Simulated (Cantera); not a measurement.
**Silicon carbide growth: SiCl4 + CH4 + H2**

Input: 1 mol SiCl4, a varied amount of CH4, 1.8 mol H2, equilibrated at 75.0 Torr.

These are equilibrium values from Cantera (NASA tables, ideal gas, pure condensed phases), not measurements of a reactor. Candidate condensed phases: C, C6H6, C7H8, C8H18, Si, SiC; 109 gas species. The tables' values for SiCl3 are old estimates. Kinetics and transport are ignored.

Question: Map the stable condensed phases over T = 1498, 1548, 1598, 1648, 1698, 1748, 1798, 1848, 1898, 1948, 1998, 2048 K and n(CH4) in mol = 0.074, 0.11, 0.15, 0.21, 0.3, 0.43, 0.61, 0.87, 1.2, 1.8, 2.5.

Answer: 
```
T in K \ n(CH4) in mol
         0.074  0.11  0.15  0.21   0.3  0.43  0.61  0.87   1.2   1.8   2.5
   2048      A     A     A     B     B     B     B     B     B     B     B
   1998      A     A     A     A     B     B     B     B     B     B     B
   1948      A     A     A     A     B     B     B     B     B     B     B
   1898      A     A     A     A     A     B     B     B     B     B     B
   1848      A     A     A     A     A     B     B     B     B     B     B
   1798      A     A     A     A     A     A     B     B     B     B     B
   1748      A     A     A     A     A     A     B     B     B     B     B
   1698      A     A     A     A     A     A     B     B     B     B     B
   1648      A     A     A     A     A     A     B     B     B     B     B
   1598      A     A     A     A     A     A     B     B     B     B     B
   1548      A     A     A     A     A     A     A     B     B     B     B
   1498      A     A     A     A     A     A     B     B     B     B     B
```
A: SiC; B: C + SiC.
